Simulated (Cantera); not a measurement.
Predominance diagram of V at 1150 K against the partial pressures of O2 and N2 (log10, bar). Cantera with NASA thermochemical tables; ideal gases at 1 bar, condensed phases pure. Candidates: V(s), VN(s), VO(s), V2O3(s), V2O4(s), V2O5(l). Only these pure phases compete in this equilibrium. VN, VO: taken at fixed stoichiometry. Not in the tables: V3O5 to V6O13, V2N.

```
log p(N2) \ log p(O2)
        columns: -37, -35.1, -33.1, -31.2, -29.2, -27.3, -25.3, -23.4, -21.4, -19.5, -17.5, -15.6, -13.6, -11.7, -9.7, -7.8, -5.8, -3.9, -1.9, 0
      0  A A A A A A A A A B B B B B C C C C D D
   -1.7  A A A A A A A A B B B B B B C C C C D D
   -3.4  A A A A A A A A B B B B B B C C C C D D
   -5.1  A A A A A A A B B B B B B B C C C C D D
   -6.8  A A A A A A E B B B B B B B C C C C D D
   -8.5  A A A A A E E B B B B B B B C C C C D D
  -10.2  A A A A E E E B B B B B B B C C C C D D
  -11.9  F F F F E E E B B B B B B B C C C C D D
  -13.6  F F F F E E E B B B B B B B C C C C D D
  -15.3  F F F F E E E B B B B B B B C C C C D D
    -17  F F F F E E E B B B B B B B C C C C D D
```

A: VN(s); B: V2O3(s); C: V2O4(s); D: V2O5(l); E: VO(s); F: V(s).
